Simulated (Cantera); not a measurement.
An isothermal, constant-pressure homogeneous reactor starts with C2H4 : O2 : N2 = 0.0079 : 0.018 : 1 (molar parts), equivalence ratio 1.3, at 998 K and 5.00 bar. Integrator tolerance rtol = 1e-08.

Detailed kinetics in Cantera: GRI-Mech 3.0 (53 species, 325 reactions). GRI-Mech 3.0 was tuned for natural gas; its chemistry of ethylene as a main component is partial and can be far from experiment. Below about 1000 K GRI-Mech 3.0 lacks low-temperature oxidation paths. The temperature is held fixed by assumption; the heat of reaction is taken as removed at once.

### Question
What does this change do: C2H4 0.0079 to 0.0037 parts?

### Answer
```csv
quantity,before,after
x(C2H4) at 20.0 s,9.94e-6 (gas-phase equilibrium <1e-12),<1e-12 (gas-phase equilibrium <1e-12)
x(O2) at 20.0 s,3.92e-6 (gas-phase equilibrium <1e-12),0.00682 (gas-phase equilibrium 0.00675)
x(CH2CO) at 20.0 s,5.70e-8 (gas-phase equilibrium <1e-12),<1e-12 (gas-phase equilibrium <1e-12)
x(CO2) at 20.0 s,0.00579 (gas-phase equilibrium 0.0104),0.00710 (gas-phase equilibrium 0.00724)
x(H2O2) at 20.0 s,4.18e-12 (gas-phase equilibrium <1e-12),7.06e-9 (gas-phase equilibrium 3.65e-12)
```

### Question
What does this change do: N2 1 to 6.4 parts?

### Answer
| quantity | before | after |
|---|---|---|
| x(C2H4) at 20.0 s | 9.94e-6 (gas-phase equilibrium <1e-12) | 5.78e-7 (gas-phase equilibrium <1e-12) |
| x(O2) at 20.0 s | 3.92e-6 (gas-phase equilibrium <1e-12) | 7.38e-6 (gas-phase equilibrium <1e-12) |
| x(CH2CO) at 20.0 s | 5.70e-8 (gas-phase equilibrium <1e-12) | 1.39e-8 (gas-phase equilibrium <1e-12) |
| x(CO2) at 20.0 s | 0.00579 (gas-phase equilibrium 0.0104) | 0.000918 (gas-phase equilibrium 0.00167) |
| x(H2O2) at 20.0 s | 4.18e-12 (gas-phase equilibrium <1e-12) | 1.33e-11 (gas-phase equilibrium <1e-12) |

### Question
What does this change do: N2 1 to 0.34 parts?

### Answer
| quantity | before | after |
|---|---|---|
| x(C2H4) at 20.0 s | 9.94e-6 (gas-phase equilibrium <1e-12) | 8.90e-5 (gas-phase equilibrium <1e-12) |
| x(O2) at 20.0 s | 3.92e-6 (gas-phase equilibrium <1e-12) | 2.10e-6 (gas-phase equilibrium <1e-12) |
| x(CH2CO) at 20.0 s | 5.70e-8 (gas-phase equilibrium <1e-12) | 1.65e-7 (gas-phase equilibrium <1e-12) |
| x(CO2) at 20.0 s | 0.00579 (gas-phase equilibrium 0.0104) | 0.0161 (gas-phase equilibrium 0.0290) |
| x(H2O2) at 20.0 s | 4.18e-12 (gas-phase equilibrium <1e-12) | 1.68e-12 (gas-phase equilibrium <1e-12) |
